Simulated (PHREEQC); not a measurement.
Predominance of Mn at 25 °C: total Mn 1e-05 mol/kgw, F 0.00045, in an inert sodium salt; pH is set by adding NaOH or an inert acid, and the ionic strength runs from 0.10 to 0.25 mol/kgw over the map. No CO2 enters from the air. The second axis is pe, inside the stability field of water, with full redox equilibrium. Only these solids could form: Pyrochroite, Pyrolusite, Manganite, Hausmannite, Bixbyite.  Each point names the form that holds most of the Mn.

Computed with PHREEQC (ion-association model, wateq4f.dat).

Task: Which form predominates at each of these points? (1) pH 11, pe 2 (Eh 0.12 V); (2) pH 13, pe 6.5 (Eh 0.38 V); (3) pH 13, pe -10 (Eh -0.59 V); (4) pH 1, pe 3.5 (Eh 0.21 V).

Result: (1) Hausmannite (solid); (2) Pyrolusite (solid); (3) Pyrochroite (solid); (4) Mn+2.

Phases and species missing from the database can't appear, and slow reactions may keep a real system off this map.
